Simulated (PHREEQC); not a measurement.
Part of a PHREEQC output (ion-association model, phreeqc.dat) (species under 1e-09 mol/kgw left out):

```
Initial solution 1.

-----------------------------Solution composition------------------------------

	Elements           Molality       Moles

	F                 4.000e-02   4.000e-02
	Na                4.000e-02   4.000e-02

----------------------------Description of solution----------------------------

                                       pH  =   7.716      Charge balance
                                       pe  =   4.000
    Specific Conductance (µS/cm,  35°C)  = 4493
                        Density (g/cm³)  =   0.99577
                               Volume (L)  =   1.00594
                        Activity of water  =   0.999
                 Ionic strength (mol/kgw)  =   3.939e-02
                       Mass of water (kg)  =   1.000e+00
                 Total alkalinity (eq/kg)  =  -2.864e-14
                       Temperature (°C)  =  35.00
                  Electrical balance (eq)  =  -6.674e-12
 Percent error, 100*(Cat-|An|)/(Cat+|An|)  =  -0.00
                               Iterations  =   4
                                  Total H  = 1.110124e+02
                                  Total O  = 5.550622e+01

----------------------------Distribution of species----------------------------

                                               Log       Log       Log    mole V
   Species          Molality    Activity  Molality  Activity     Gamma  cm³/mol

   OH-             1.317e-06   1.086e-06    -5.880    -5.964    -0.084     -3.63
   H+              2.232e-08   1.923e-08    -7.651    -7.716    -0.065      0.00
   H2O             5.551e+01   9.987e-01     1.744    -0.001     0.000     18.12
F             4.000e-02
   F-              3.939e-02   3.248e-02    -1.405    -1.488    -0.084     -1.12
   NaF             6.094e-04   6.150e-04    -3.215    -3.211     0.004      7.59
   HF              1.115e-06   1.125e-06    -5.953    -5.949     0.004     12.90
   HF2-            1.799e-07   1.497e-07    -6.745    -6.825    -0.080     22.58
Na            4.000e-02
   Na+             3.939e-02   3.291e-02    -1.405    -1.483    -0.078     -0.79
   NaF             6.094e-04   6.150e-04    -3.215    -3.211     0.004      7.59

------------------------------Saturation indices-------------------------------

  Phase               SI** log IAP   log K(308 K,   1 atm)

  H2(g)           -23.50    -26.62   -3.12  H2
  H2O(g)           -1.26     -0.00    1.26  H2O
  O2(g)           -33.05    -36.01   -2.96  O2

**For a gas, SI = log10(fugacity). Fugacity = pressure * phi / 1 atm.
  For ideal gases, phi = 1.
```

### Question
What share of the Na does its main species hold, and what mean charge does dissolved Na carry?

### Answer
Na+ holds 98 % of the Na; over all its species the charge per Na is 0.98.

Precipitation was switched off in this run. Rows of some solids may be left out of the saturation table. The pe isn't typed and stays at its default of 4, so the indices of metals, sulfur and redox gases mean little. Solids whose constants lack an enthalpy keep their 25 °C log K in the table.
